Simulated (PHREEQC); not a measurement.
PHREEQC input (ion-association model, phreeqc.dat):

```
SOLUTION 1
  temp 25
  units mol/kgw
  pH 7 charge
  S(6) 0.046
  Na 0.136
  F 0.09
  Cl 0.25
  K 0.25
END
```

Output (species under 1e-10 mol/kgw left out):

```
Initial solution 1.

-----------------------------Solution composition------------------------------

	Elements           Molality       Moles

	Cl                2.500e-01   2.500e-01
	F                 9.000e-02   9.000e-02
	K                 2.500e-01   2.500e-01
	Na                1.360e-01   1.360e-01
	S(6)              4.600e-02   4.600e-02

----------------------------Description of solution----------------------------

                                       pH  =   2.966      Charge balance
                                       pe  =   4.000
    Specific Conductance (µS/cm,  25°C)  = 36454
                        Density (g/cm³)  =   1.01637
                               Volume (L)  =   1.01138
                        Activity of water  =   0.987
                 Ionic strength (mol/kgw)  =   4.010e-01
                       Mass of water (kg)  =   1.000e+00
                 Total alkalinity (eq/kg)  =  -4.600e-02
                       Temperature (°C)  =  25.00
                  Electrical balance (eq)  =  -1.457e-16
 Percent error, 100*(Cat-|An|)/(Cat+|An|)  =  -0.00
                               Iterations  =   7
                                  Total H  = 1.110584e+02
                                  Total O  = 5.569022e+01

----------------------------Distribution of species----------------------------

                                               Log       Log       Log    mole V
   Species          Molality    Activity  Molality  Activity     Gamma  cm³/mol

   H+              1.403e-03   1.083e-03    -2.853    -2.966    -0.112      0.00
   H2O             5.551e+01   9.872e-01     1.744    -0.006     0.000     18.07
Cl            2.500e-01
   Cl-             2.500e-01   1.662e-01    -0.602    -0.779    -0.177     18.62
F             9.000e-02
   F-              3.948e-02   2.567e-02    -1.404    -1.590    -0.187     -0.75
   HF              3.801e-02   4.168e-02    -1.420    -1.380     0.040     12.50
   HF2-            5.622e-03   4.106e-03    -2.250    -2.387    -0.136     22.63
   NaF             1.266e-03   1.388e-03    -2.898    -2.858     0.040      7.26
K             2.500e-01
   K+              2.394e-01   1.579e-01    -0.621    -0.802    -0.181      9.50
   KSO4-           1.058e-02   7.452e-03    -1.976    -2.128    -0.152     34.67
Na            1.360e-01
   Na+             1.302e-01   9.396e-02    -0.885    -1.027    -0.142     -0.71
   NaSO4-          4.491e-03   3.164e-03    -2.348    -2.500    -0.152     19.36
   NaF             1.266e-03   1.388e-03    -2.898    -2.858     0.040      7.26
S(6)          4.600e-02
   SO4-2           2.996e-02   6.719e-03    -1.523    -2.173    -0.649     16.78
   KSO4-           1.058e-02   7.452e-03    -1.976    -2.128    -0.152     34.67
   NaSO4-          4.491e-03   3.164e-03    -2.348    -2.500    -0.152     19.36
   HSO4-           9.681e-04   7.071e-04    -3.014    -3.150    -0.136     40.81

------------------------------Saturation indices-------------------------------

  Phase               SI** log IAP   log K(298 K,   1 atm)

  H2(g)           -13.98    -17.08   -3.10  H2
  H2O(g)           -1.51     -0.01    1.50  H2O
  Halite           -3.38     -1.81    1.57  NaCl
  O2(g)           -55.34    -58.23   -2.89  O2
  Sylvite          -2.48     -1.58    0.90  KCl

**For a gas, SI = log10(fugacity). Fugacity = pressure * phi / 1 atm.
  For ideal gases, phi = 1.
```

Precipitation was switched off in this run. Species that the database lacks are ignored. Rows of some solids may be left out of the saturation table. The pe isn't typed and stays at its default of 4, so the indices of metals, sulfur and redox gases mean little.
